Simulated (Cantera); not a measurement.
Charge: 1 mol Ti, 1.2 mol NH₃, 19 mol N₂, held at 2173 K and 63.0 mbar.

These are equilibrium values from Cantera (NASA tables, ideal gas, pure condensed phases), not measurements of a reactor. Candidate condensed phases: Ti, TiN; 10 gas species. TiN: taken at fixed stoichiometry. Kinetics and transport are ignored.

Base state: N₂ 0.911, H₂ 0.0831, H 0.00554 (mole fractions); condensed: TiN(s).

Task: What changes in the equilibrium state with this change: 0.52 mol CO₂ added?

Result: 
```json
[
 {"species": "N₂", "before": "0.911", "after": "0.890"},
 {"species": "H₂", "before": "0.0831", "after": "0.0803"},
 {"species": "CO", "before": "0", "after": "0.0240"},
 {"species": "TiO", "before": "0", "after": "0.000105"},
 {"species": "H₂O", "before": "0", "after": "0.000110"},
 {"species": "H", "before": "0.00554", "after": "0.00545"},
 {"species": "TiN(s), mol", "before": "1.000", "after": "0.654"},
 {"species": "Ti₂O₃(l), mol", "before": "0", "after": "0.172"}
]
```
Mutual solubility and eutectic melting of coexisting phases are not modelled. Further candidate phases: C, C₆H₆, C₇H₈, C₈H₁₈, H₂O, TiC, TiO, TiO₂, Ti₂O₃, Ti₃O₅, Ti₄O₇.

Task: What changes in the equilibrium state with this change: temperature from 2173 K to 1723.15 K?

Result: 
```
species       before     after
-----------  -------  --------
N₂             0.911     0.914
H₂            0.0831    0.0860
H            0.00554  0.000213
TiN(s), mol    1.000      1.00
```
